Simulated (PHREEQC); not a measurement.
PHREEQC input (ion-association model, phreeqc.dat):

```
SOLUTION 1
  temp 30
  units mol/kgw
  pH 7 charge
  F 0.279
  N(-3) 0.053
  Si 0.03
  S(6) 0.0092
END
```

Output (species under 1e-08 mol/kgw left out):

```
Initial solution 1.

-----------------------------Solution composition------------------------------

	Elements           Molality       Moles

	F                 2.790e-01   2.790e-01
	N(-3)             5.300e-02   5.300e-02
	S(6)              9.200e-03   9.200e-03
	Si                3.000e-02   3.000e-02

----------------------------Description of solution----------------------------

                                       pH  =   1.671      Charge balance
                                       pe  =   4.000
    Specific Conductance (µS/cm,  30°C)  = 12836
                        Density (g/cm³)  =   0.99998
                               Volume (L)  =   1.00813
                        Activity of water  =   0.996
                 Ionic strength (mol/kgw)  =   1.122e-01
                       Mass of water (kg)  =   1.000e+00
                 Total alkalinity (eq/kg)  =  -2.444e-01
                       Temperature (°C)  =  30.00
                  Electrical balance (eq)  =  -5.325e-11
 Percent error, 100*(Cat-|An|)/(Cat+|An|)  =  -0.00
                               Iterations  =   9
                                  Total H  = 1.113488e+02
                                  Total O  = 5.554302e+01

----------------------------Distribution of species----------------------------

                                               Log       Log       Log    mole V
   Species          Molality    Activity  Molality  Activity     Gamma  cm³/mol

   H+              2.606e-02   2.135e-02    -1.584    -1.671    -0.086      0.00
   H2O             5.551e+01   9.963e-01     1.744    -0.002     0.000     18.09
F             2.790e-01
   HF              9.273e-02   9.516e-02    -1.033    -1.022     0.011     12.71
   SiF6-2          3.000e-02   1.079e-02    -1.523    -1.967    -0.444     44.02
   F-              3.612e-03   2.713e-03    -2.442    -2.567    -0.124     -0.99
   HF2-            1.328e-03   1.027e-03    -2.877    -2.989    -0.112     22.56
N(-3)         5.300e-02
   NH4+            5.209e-02   3.817e-02    -1.283    -1.418    -0.135     18.32
   NH4SO4-         9.075e-04   7.016e-04    -3.042    -3.154    -0.112     39.50
S(6)          9.200e-03
   HSO4-           4.283e-03   3.311e-03    -2.368    -2.480    -0.112     40.86
   SO4-2           4.010e-03   1.427e-03    -2.397    -2.846    -0.449     16.26
   NH4SO4-         9.075e-04   7.016e-04    -3.042    -3.154    -0.112     39.50
Si            3.000e-02
   SiF6-2          3.000e-02   1.079e-02    -1.523    -1.967    -0.444     44.02

------------------------------Saturation indices-------------------------------

  Phase               SI** log IAP   log K(303 K,   1 atm)

  Chalcedony       -6.38     -9.87   -3.49  SiO2
  H2(g)           -11.40    -14.51   -3.11  H2
  H2O(g)           -1.38     -0.00    1.38  H2O
  NH3(g)          -10.54     -8.84    1.69  NH3
  O2(g)           -58.84    -61.77   -2.93  O2
  Quartz           -5.96     -9.87   -3.91  SiO2
  SiO2(a)          -7.20     -9.87   -2.67  SiO2

**For a gas, SI = log10(fugacity). Fugacity = pressure * phi / 1 atm.
  For ideal gases, phi = 1.
```

This is a speciation only: nothing precipitates in the calculation. SiF6-2 is the database's only silicon fluoride. Rows of some solids may be left out of the saturation table. The pe isn't typed and stays at its default of 4, so the indices of metals, sulfur and redox gases mean little. The printed conductance leaves out ions that have no diffusion coefficient in the database.
